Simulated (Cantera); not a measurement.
Feed: 1 mol Si, 4.3 mol Br2, 0.28 mol N2, held at 1075 °C.

These are equilibrium values from Cantera (NASA tables, ideal gas, pure condensed phases), not measurements of a reactor. Candidate condensed phases: Br2, Si, Si3N4; 13 gas species. The tables' values for SiBr3 are old estimates; treat these amounts as uncertain. Rates play no part.

x: gas mole fraction; nothing condenses.

```csv
P (Pa),x Br,x Br2,x SiBr4,x SiBr2,x N2,x SiBr3,x SiBr
1,0.836,0.000469,0.00283,0.122,0.0359,0.00320,8.78e-6
10,0.799,(withheld),(withheld),(withheld),(withheld),0.0114,3.42e-7
100,0.739,0.0366,0.172,0.000951,0.0492,0.00221,7.74e-10
1000,(withheld),(withheld),(withheld),(withheld),(withheld),0.000354,2.31e-12
10000,0.254,0.434,0.244,1.14e-6,0.0683,9.06e-5,<1e-12
100000,0.0919,0.567,0.266,9.50e-8,0.0746,2.74e-5,<1e-12
```

### Question
Fill in the missing entries.

### Answer

- 1000, x Br: 0.542
- 1000, x Br2: 0.197
- 1000, x SiBr4: 0.203
- 1000, x SiBr2: 2.08e-5
- 1000, x N2: 0.0570
- 10, x Br2: 0.00429
- 10, x SiBr4: 0.0965
- 10, x SiBr2: 0.0455
- 10, x N2: 0.0430
